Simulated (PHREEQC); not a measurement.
0.53 g of hydrous ferric oxide (600 m²/g; 0.2 weak and 0.005 strong sites per Fe, Dzombak-Morel constants, diffuse double layer) in 1 kg of water with 0.001 mol/kgw of an inert sodium salt and 0.0042 mmol/kgw CdCl2, at 25 °C; the pH is set by adding NaOH or the inert anion's acid. O2 is buffered at 0.21 atm. No CO2 enters from the air. No solid was allowed to form.

All values are PHREEQC results (ion-association model, wateq4f.dat), not measurements.

| pH | Cd sorbed (%) | surface charge σ (C/m²) | surface potential ψ (mV) |
|---|---|---|---|
| 3 | 0.0 | 0.261 | 231 |
| 3.5 | 0.0 | … | 223 |
| 4 | 0.0 | 0.124 | … |
| 5 | 0.8 | 0.052 | 169 |
| 5.5 | 6.1 | 0.032 | 145 |
| 6 | 35.1 | … | … |
| 6.5 | 82.1 | … | 92 |
| 7.5 | … | 0.003 | … |
| 8 | 100.0 | 0.000 | 7 |
| 8.5 | 100.0 | -0.002 | -22 |
| 9 | 100.0 | -0.004 | -51 |
| 10 | 100.0 | -0.016 | -107 |
| 10.5 | 100.0 | -0.029 | -132 |
| 11 | 100.0 | -0.055 | -154 |

Some entries are withheld; supply them.


- 3.5, surface charge σ (C/m²): 0.183
- 4, surface potential ψ (mV): 209
- 6, surface charge σ (C/m²): 0.019
- 6, surface potential ψ (mV): 119
- 6.5, surface charge σ (C/m²): 0.011
- 7.5, Cd sorbed (%): 99.8
- 7.5, surface potential ψ (mV): 36

The oxide is taken as insoluble; below pH 4 it would dissolve.
